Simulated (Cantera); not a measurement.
## FeS + H2 (hydrogen reduction and annealing atmospheres)

Feed: 1 mol FeS, 170 mol H2.

Equilibrium computed with Cantera from the NASA thermochemical tables; the gas is ideal and each condensed phase is pure. Candidate condensed phases: Fe, FeS, FeS2, S; 8 gas species. Mutual solubility and eutectic melting of coexisting phases are not modelled. FeS: taken at fixed stoichiometry. Kinetics and transport are ignored.

Task: Map the stable condensed phases over T = 1073, 1123, 1173, 1223, 1273, 1323, 1373, 1423, 1473, 1523, 1573, 1623, 1673 K and P in Pa = 10, 36, 130, 460, 1700, 6000, 22000, 77000, 280000, 1000000.

Result: 
```
T in K \ P in Pa
              10      36     130     460    1700    6000   22000   77000  280000 1000000
   1673        A       A       B       B       B       B       B       B       B       B
   1623        A       B       B       B       B       B       B       B       B       B
   1573        A       B       B       B       B       B       B       B       B       B
   1523        B       B       B       B       B       B       B       B       B       B
   1473        B       B       B       B       B       B       B       B       B       B
   1423        B       B       B       B       B       B       B       B       B       B
   1373        B       B       B       B       B       B       B       B       B       B
   1323        B       B       B       B       B       B       B       B       B       B
   1273        B       B       B       B       B       B       B       B       B       B
   1223        B       C       C       C       C       C       C       C       C       C
   1173        C       C       C       C       C       C       C       C       C       C
   1123        C       C       C       C       C       C       C       C       C       C
   1073        C       C       C       C       C       C       C       C       C       C
```
A: gas only; B: Fe; C: Fe + FeS.
